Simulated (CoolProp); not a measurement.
A simple Rankine cycle with R1234ze(E): condensing at 328.15 K, boiler at 2.79 MPa, turbine inlet 374 K, turbine efficiency 0.6, pump efficiency 0.8, no recuperator. Each further row changes one setting.

Values from CoolProp's reference Helmholtz-energy equation of state, Thol 2016.

```tsv
case	thermal efficiency (%)	net work (kJ/kg)	heat in (kJ/kg)	turbine exit temperature (K)	volume ratio over the turbine
as stated	4.8	7.65	159	337.5	3.03
turbine inlet 394 K	5.0	9.56	190	363.8	2.77
condensing temperature 320.15 K	___	9.79	___	___	3.79
boiler pressure 1.95 MPa	3.3	5.93	179	___	1.84
turbine efficiency 0.5	3.8	6.05	159	338.9	3.06
```

Task: Some entries are withheld; supply them.

Result: 
- condensing temperature 320.15 K, thermal efficiency (%): 5.7
- condensing temperature 320.15 K, heat in (kJ/kg): 171
- condensing temperature 320.15 K, turbine exit temperature (K): 331.7
- boiler pressure 1.95 MPa, turbine exit temperature (K): 356.8
